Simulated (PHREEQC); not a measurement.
**Alkaline etch or developer: an equilibrium model**

Dissolve 0.0016 mol CsOH, 0.00029 mol K2SiO3 and 0.2 mol K2CO3 per kg of water at 25 °C. Closed to the air; pH follows from the charge balance.

Model: ion-association model, wateq4f.dat, run in PHREEQC.

Task: Give the saturation index SI = log(IAP/K) of Chalcedony (SiO2), SiO2(a) (SiO2), Quartz (SiO2), before anything precipitates. Which could form?

Result: Chalcedony -1.92; SiO2(a) -2.76; Quartz -1.49. All of them are undersaturated. (pH 11.55.)
